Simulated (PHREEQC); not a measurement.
Model water analysis in mmol/kgw, 25 °C, pH 7.05, pe -0.1:

```csv
constituent,mmol/kgw
Na,1.69
K,0.0557
Ca,0.248
Mg,1.48
Cl,3.63
S(6),0.061
Alkalinity (meq/kgw),1.33
Sr,0.0346
Ba,0.0102
Mn(2),0.0677
Fe(2),0.0892
```

Valence states are taken as typed.

Model: ion-association model, phreeqc.dat, run in PHREEQC.

Each row changes one thing in this solution. This is a speciation only: nothing precipitates in the calculation.

```json
[
 {"case": "as made", "HCO3- (mol/kgw)": "0.00129", "CO2 (mol/kgw)": "0.000236", "Fe+2 (mol/kgw)": "8.01e-5", "Mn+2 (mol/kgw)": "5.98e-5", "SO4-2 (mol/kgw)": "5.02e-5", "CO3-2 (mol/kgw)": "8.79e-7", "SI of Barite (BaSO4)": "+0.24", "SI of Siderite (FeCO3)": "+0.44"},
 {"case": "pH from 7.05 to 7.35 at the same alkalinity", "HCO3- (mol/kgw)": "0.00128", "CO2 (mol/kgw)": "0.000118", "Fe+2 (mol/kgw)": "7.93e-5", "Mn+2 (mol/kgw)": "___", "SO4-2 (mol/kgw)": "5.02e-5", "CO3-2 (mol/kgw)": "1.74e-6", "SI of Barite (BaSO4)": "+0.24", "SI of Siderite (FeCO3)": "+0.73"},
 {"case": "K from 0.0557 to 0.167 mmol/kgw", "HCO3- (mol/kgw)": "0.00129", "CO2 (mol/kgw)": "0.000236", "Fe+2 (mol/kgw)": "8.01e-5", "Mn+2 (mol/kgw)": "5.98e-5", "SO4-2 (mol/kgw)": "5.01e-5", "CO3-2 (mol/kgw)": "8.80e-7", "SI of Barite (BaSO4)": "+0.24", "SI of Siderite (FeCO3)": "+0.44"},
 {"case": "pH from 7.05 to 8.05 at the same alkalinity", "HCO3- (mol/kgw)": "0.00122", "CO2 (mol/kgw)": "2.24e-5", "Fe+2 (mol/kgw)": "7.29e-5", "Mn+2 (mol/kgw)": "4.75e-5", "SO4-2 (mol/kgw)": "5.02e-5", "CO3-2 (mol/kgw)": "___", "SI of Barite (BaSO4)": "+0.24", "SI of Siderite (FeCO3)": "___"},
 {"case": "all concentrations times 2 at the same typed pH", "HCO3- (mol/kgw)": "___", "CO2 (mol/kgw)": "0.000449", "Fe+2 (mol/kgw)": "0.000149", "Mn+2 (mol/kgw)": "0.000110", "SO4-2 (mol/kgw)": "9.12e-5", "CO3-2 (mol/kgw)": "1.88e-6", "SI of Barite (BaSO4)": "+0.69", "SI of Siderite (FeCO3)": "+0.94"}
]
```

Some entries are withheld; supply them.


- pH from 7.05 to 7.35 at the same alkalinity, Mn+2 (mol/kgw): 5.81e-5
- pH from 7.05 to 8.05 at the same alkalinity, CO3-2 (mol/kgw): 8.31e-6
- pH from 7.05 to 8.05 at the same alkalinity, SI of Siderite (FeCO3): +1.37
- all concentrations times 2 at the same typed pH, HCO3- (mol/kgw): 0.00252

Some of these states are supersaturated (in Rhodochrosite, Siderite, for instance).
